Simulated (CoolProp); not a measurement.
The fluid at 328.65 K and 0.419 MPa is compressed adiabatically to 0.918 MPa with isentropic efficiency 0.8. The same conditions are run with several fluids, on thermodynamics alone (safety and materials aside).

Values from CoolProp's reference Helmholtz-energy equation of state of each fluid (sulfur hexafluoride: Guder 2009; R143a: Lemmon and Jacobsen 2000; CF3OCH3 (HFE-143m): Akasaka 2012; oxygen: Schmidt 1985; vinyl chloride: Thol 2022).

Task: Rank sulfur hexafluoride, R143a, CF3OCH3 (HFE-143m), oxygen, vinyl chloride by work (kJ/kg), highest first.

Result: oxygen (93.6), vinyl chloride (42.2), R143a (31.1), CF3OCH3 (HFE-143m) (25.1), sulfur hexafluoride (18.1)

| fluid | final temperature (K) | final density (kg/m³) |
|---|---|---|
| sulfur hexafluoride | 356.1 | 48.1 |
| R143a | 363.2 | 27.8 |
| CF3OCH3 (HFE-143m) | 359.6 | 34.9 |
| oxygen | 428.9 | 8.23 |
| vinyl chloride | 378.1 | 19.9 |

Above 300 K oxygen's equation is extrapolated.
